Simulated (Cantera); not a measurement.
An adiabatic, constant-pressure homogeneous reactor starts with C2H4 : O2 : N2 = 1 : 4.55 : 17.1 (molar parts), equivalence ratio 0.66, at 1775 K and 480000 Pa. Integrator tolerance rtol = 1e-08.

Model: GRI-Mech 3.0 (53 species, 325 reactions), integrated in Cantera. GRI-Mech 3.0 was tuned for natural gas; its chemistry of ethylene as a main component is partial and can be far from experiment.

### Question
What does this change do: initial temperature 1775 to 1275 K?

### Answer
```json
[
 {"quantity": "time of steepest temperature rise", "before": "3.53 µs", "after": "0.120 ms"},
 {"quantity": "temperature at 0.600 s", "before": "2860 K", "after": "2599 K"},
 {"quantity": "equilibrium temperature", "before": "2860 K", "after": "2599 K"},
 {"quantity": "x(C2H4) at 0.600 s", "before": "<1e-12 (gas-phase equilibrium <1e-12)", "after": "<1e-12 (gas-phase equilibrium <1e-12)"},
 {"quantity": "x(O2) at 0.600 s", "before": "0.0622 (gas-phase equilibrium 0.0622)", "after": "0.0623 (gas-phase equilibrium 0.0623)"},
 {"quantity": "x(CH4) at 0.600 s", "before": "<1e-12 (gas-phase equilibrium <1e-12)", "after": "<1e-12 (gas-phase equilibrium <1e-12)"},
 {"quantity": "x(C2H2) at 0.600 s", "before": "<1e-12 (gas-phase equilibrium <1e-12)", "after": "<1e-12 (gas-phase equilibrium <1e-12)"},
 {"quantity": "x(NO) at 0.600 s", "before": "0.0209 (gas-phase equilibrium 0.0209)", "after": "0.0144 (gas-phase equilibrium 0.0144)"},
 {"quantity": "x(H2) at 0.600 s", "before": "0.00367 (gas-phase equilibrium 0.00367)", "after": "0.00141 (gas-phase equilibrium 0.00141)"},
 {"quantity": "x(HO2) at 0.600 s", "before": "1.64e-5 (gas-phase equilibrium 1.64e-5)", "after": "9.82e-6 (gas-phase equilibrium 9.82e-6)"}
]
```
